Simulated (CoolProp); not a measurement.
A simple Rankine cycle with CF3OCH3 (HFE-143m): condensing at 292.15 K, boiler at 1.3 MPa, turbine inlet 369.2 K, turbine efficiency 0.65, pump efficiency 0.6, no recuperator. Each further row changes one setting.

Values from CoolProp's reference Helmholtz-energy equation of state, Akasaka 2012.

| case | thermal efficiency (%) | net work (kJ/kg) | heat in (kJ/kg) | turbine exit temperature (K) | volume ratio over the turbine |
|---|---|---|---|---|---|
| as stated | … | 15.5 | 252 | 342.6 | … |
| turbine inlet 389.2 K | … | 16.9 | … | … | 2.73 |
| condensing temperature 284.15 K | 7.4 | 19.5 | … | 336.9 | 3.56 |
| boiler pressure 0.91 MPa | 4.1 | 10.7 | 258 | 353.2 | 1.90 |
| turbine efficiency 0.55 | 5.1 | 12.9 | 252 | 345.1 | 2.80 |

Question: Fill in the missing entries.

Answer: 
- as stated, thermal efficiency (%): 6.2
- as stated, volume ratio over the turbine: 2.77
- turbine inlet 389.2 K, thermal efficiency (%): 6.1
- turbine inlet 389.2 K, heat in (kJ/kg): 275
- turbine inlet 389.2 K, turbine exit temperature (K): 363.5
- condensing temperature 284.15 K, heat in (kJ/kg): 263
